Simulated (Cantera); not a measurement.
Standard-state values (1 bar) from the NASA 1993 polynomials, evaluated with Cantera. Values are per mole of reaction as written; species without (g) are pure solids or liquids, kept so even where they would boil at 1 bar.

B + NF₃(g) → BF₃(g) + N(g)

```json
[
 {"T (K)": "800", "ΔH° (kJ)": "___", "ΔS° (J/K)": "___", "ΔG° (kJ)": "___", "log10 K": "___"},
 {"T (K)": "950", "ΔH° (kJ)": "___", "ΔS° (J/K)": "___", "ΔG° (kJ)": "___", "log10 K": "___"},
 {"T (K)": "1100", "ΔH° (kJ)": "___", "ΔS° (J/K)": "___", "ΔG° (kJ)": "___", "log10 K": "___"},
 {"T (K)": "1250", "ΔH° (kJ)": "-536.7", "ΔS° (J/K)": "135.2", "ΔG° (kJ)": "-705.8", "log10 K": "29.49"},
 {"T (K)": "1400", "ΔH° (kJ)": "-538.3", "ΔS° (J/K)": "134.0", "ΔG° (kJ)": "-726.0", "log10 K": "27.09"},
 {"T (K)": "1550", "ΔH° (kJ)": "___", "ΔS° (J/K)": "___", "ΔG° (kJ)": "___", "log10 K": "___"},
 {"T (K)": "1700", "ΔH° (kJ)": "-541.7", "ΔS° (J/K)": "131.8", "ΔG° (kJ)": "-765.8", "log10 K": "23.53"},
 {"T (K)": "1850", "ΔH° (kJ)": "-543.6", "ΔS° (J/K)": "130.8", "ΔG° (kJ)": "-785.5", "log10 K": "22.18"}
]
```

Task: Fill in the missing entries.

Result: 
- 800, ΔH° (kJ): -532.8
- 800, ΔS° (J/K): 139.1
- 800, ΔG° (kJ): -644.1
- 800, log10 K: 42.05
- 950, ΔH° (kJ): -534.0
- 950, ΔS° (J/K): 137.7
- 950, ΔG° (kJ): -664.8
- 950, log10 K: 36.55
- 1100, ΔH° (kJ): -535.3
- 1100, ΔS° (J/K): 136.4
- 1100, ΔG° (kJ): -685.4
- 1100, log10 K: 32.55
- 1550, ΔH° (kJ): -540.0
- 1550, ΔS° (J/K): 132.9
- 1550, ΔG° (kJ): -746.0
- 1550, log10 K: 25.14
